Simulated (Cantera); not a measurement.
# Dilute partial oxidation

An isothermal, constant-pressure homogeneous reactor starts with 0.820 % C2H4, 1.56 % O2, 97.6 % N2, equivalence ratio 1.6, at 1025 K and 12.0 bar.

Cantera simulation using GRI-Mech 3.0 (53 species, 325 reactions); the numbers are that mechanism's predictions, not measurements. GRI-Mech 3.0 was tuned for natural gas; its chemistry of ethylene as a main component is partial and can be far from experiment. The pressure lies above the range GRI-Mech 3.0 was tuned for (to about 10 atm).

```tsv
t (s)	x C2H4	x O2	x H2	x H	x O	x CH4
0.000100	0.00820	0.0156	3.69e-11	<1e-12	<1e-12	<1e-12
0.000278	0.00820	0.0156	1.03e-10	<1e-12	<1e-12	<1e-12
0.000774	0.00820	0.0156	2.86e-10	<1e-12	<1e-12	<1e-12
0.00215	0.00820	0.0156	7.95e-10	<1e-12	<1e-12	<1e-12
0.00600	0.00820	0.0156	2.21e-9	<1e-12	<1e-12	<1e-12
0.0167	0.00820	0.0156	6.15e-9	<1e-12	<1e-12	<1e-12
0.0464	0.00820	0.0156	1.71e-8	<1e-12	<1e-12	4.83e-12
0.129	0.00820	0.0156	4.77e-8	<1e-12	<1e-12	9.02e-11
0.360	0.000593	0.000285	0.00152	4.72e-8	9.76e-10	0.000227
1.00	0.000462	1.10e-5	0.00160	5.99e-9	1.33e-11	0.000335
2.78	0.000449	1.63e-6	0.00162	1.54e-9	<1e-12	0.000352
7.75	0.000442	2.28e-7	0.00165	7.73e-10	<1e-12	0.000358
21.6	0.000434	5.20e-9	0.00169	6.46e-10	<1e-12	0.000362
60.0	0.000426	<1e-12	0.00179	6.57e-10	<1e-12	0.000371
```
x: mole fraction; the columns are a selection and need not sum to one.

Equilibrium at this temperature and pressure: C2H4 <1e-12, O2 <1e-12, H2 0.00941, H 1.23e-10, O <1e-12, CH4 2.79e-6 (gas phase only).
